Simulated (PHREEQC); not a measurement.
1 kg of water holding 18 mmol/kgw H3BO3 and 19 mmol/kgw NaCl is evaporated at 25 °C; the solids stay in contact with the brine. The system is closed to CO2. Solids allowed: Halite, Borax, Boric_acid,s, NaBO2:4H2O, NaB5O8:5H2O, Teepleite. Others were left out.

The series has 28 steps of water left (kg), from 1 to 0.005012.

Computed with PHREEQC (Pitzer model, pitzer.dat).

Task: Which solids form, in which order, and at which step of the series does each first stand?

Result: Boric_acid,s from water left = 0.01627 kg (pH 3.34).
